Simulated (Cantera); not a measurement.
What does this Cantera script print?

```python
import numpy as np
import cantera as ct

gas = ct.Solution("gri30.yaml")
gas.TPX = 675, 370000, {'C2H4': 1, 'O2': 5.26, 'N2': 19.8}
inlet = ct.Reservoir(gas, clone=True)
gas.equilibrate("HP")  # start burning
reactor = ct.IdealGasConstPressureReactor(gas, energy="on", clone=False)
exhaust = ct.Reservoir(gas, clone=True)
tau = [0.41, 0.19, 0.091, 0.043, 0.02, 0.0097, 0.0046, 0.0022, 0.001, 0.00049, 0.00023, 0.00011, 5.2e-05][0]
for a, b in ((inlet, reactor), (reactor, exhaust)):
    ct.MassFlowController(a, b, mdot=lambda t: reactor.mass / tau)
net = ct.ReactorNet([reactor])
show = ['C2H4', 'O2', 'CH2CO', 'NO2', 'CO', 'CH2']

rows = []
print(f"{'tau/s':>10s}{'T/K':>9s}" + "".join(f"{s:>11s}" for s in show))
for tau in [0.41, 0.19, 0.091, 0.043, 0.02, 0.0097, 0.0046, 0.0022, 0.001, 0.00049, 0.00023, 0.00011, 5.2e-05]:
    net.initial_time = 0.0
    net.advance(30 * tau)
    before = gas.X
    net.advance(40 * tau)
    drift = np.max(np.abs(gas.X - before) / (gas.X + 1e-9))
    rows.append([gas.T, *gas[show].X, drift])
    print(f"{tau:10.3e}{gas.T:9.1f}" + "".join(f"{x:11.3e}" for x in gas[show].X))
```

Output:

```
     tau/s      T/K       C2H4         O2      CH2CO        NO2         CO        CH2
 4.100e-01   2041.3  3.014e-07  8.574e-02  1.133e-07  2.847e-06  2.776e-04  1.344e-09
 1.900e-01   2042.1  6.277e-07  8.604e-02  2.398e-07  1.692e-06  3.069e-04  2.889e-09
 9.100e-02   2042.1  1.241e-06  8.622e-02  4.878e-07  1.018e-06  3.608e-04  5.979e-09
 4.300e-02   2041.0  2.390e-06  8.633e-02  9.881e-07  6.384e-07  4.655e-04  1.243e-08
 2.000e-02   2038.3  4.412e-06  8.641e-02  1.975e-06  4.387e-07  6.638e-04  2.584e-08
 9.700e-03   2033.7  7.441e-06  8.649e-02  3.677e-06  3.382e-07  9.898e-04  5.067e-08
 4.600e-03   2026.0  1.218e-05  8.662e-02  6.745e-06  2.704e-07  1.545e-03  9.936e-08
 2.200e-03   2014.2  1.926e-05  8.685e-02  1.191e-05  2.119e-07  2.424e-03  1.898e-07
 1.000e-03   1995.1  3.107e-05  8.729e-02  2.121e-05  1.519e-07  3.902e-03  3.727e-07
 4.900e-04   1969.7  4.819e-05  8.798e-02  3.490e-05  1.057e-07  5.929e-03  6.790e-07
 2.300e-04   1931.5  7.885e-05  8.923e-02  5.823e-05  7.005e-08  9.096e-03  1.272e-06
 1.100e-04   1879.7  1.349e-04  9.131e-02  9.611e-05  4.694e-08  1.364e-02  2.341e-06
 5.200e-05   1807.0  2.605e-04  9.510e-02  1.671e-04  2.988e-08  2.058e-02  4.398e-06
```

Computed with Cantera and GRI-Mech 3.0 (53 species, 325 reactions). GRI-Mech 3.0 was tuned for natural gas; its chemistry of ethylene as a main component is partial and can be far from experiment.
